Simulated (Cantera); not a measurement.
# Thermodynamics of silicon carbide growth, feed CH3SiH3 + CH4 + H2 + C3H8

Charge: 1 mol CH3SiH3, 0.013 mol CH4, 36 mol H2, 0.0058 mol C3H8.

These are equilibrium values from Cantera (NASA tables, ideal gas, pure condensed phases), not measurements of a reactor. Candidate condensed phases: C, C6H6, C7H8, C8H18, Si, SiC; 87 gas species. The feed counts by its element totals alone. The numbers say what is thermodynamically allowed, not how fast it happens.

Stable condensed phases:

```
T in K \ P in Pa
            100    240    560   1300   3200   7500  18000  42000 100000
   1575       A      A      A      A      A      A      A      B      B
   1525       A      A      A      A      A      A      A      B      B
   1475       A      A      A      A      A      A      A      B      B
   1425       A      A      A      A      A      A      A      B      B
   1375       A      A      A      A      A      A      B      B      B
   1325       A      A      A      A      A      A      B      B      B
   1275       A      A      A      A      A      A      B      B      B
   1225       A      A      A      A      A      B      B      B      B
   1175       A      A      A      A      A      B      B      B      B
   1125       A      A      A      A      B      B      B      B      B
   1075       A      A      A      A      B      B      B      B      B
   1025       A      A      A      B      B      B      B      B      B
    975       A      A      A      B      B      B      B      B      B
    925       A      A      B      B      B      B      B      B      B
```

A: C + SiC; B: SiC.
